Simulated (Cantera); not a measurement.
A closed system holds: 1 mol Cu, 0.16 mol NH3, 2.5 mol CO, at 1775 K.

These are equilibrium values from Cantera (NASA tables, ideal gas, pure condensed phases), not measurements of a reactor. Candidate condensed phases: C, C6H6, C7H8, C8H18, Cu, CuO, Cu(OH)2, Cu2O, H2O; 139 gas species. The numbers say what is thermodynamically allowed, not how fast it happens.

Q: Which condensed phases are stable at each of these points (P (Pa)): 10, 120, 1600, 19000, 240000, 3000000?

A: 
```csv
P (Pa),condensed phases,Cu condensed (%)
10,gas only,0.0
120,gas only,0.0
1600,Cu(l),92.7
19000,Cu(l),99.4
240000,Cu(l),100.0
3000000,C(graphite) + Cu(l),100.0
```

From 10.0 Pa to 120 Pa nothing is condensed. From 1600 Pa to 240000 Pa the condensed part is Cu(l). At 3000000 Pa the condensed part is C(graphite) + Cu(l).
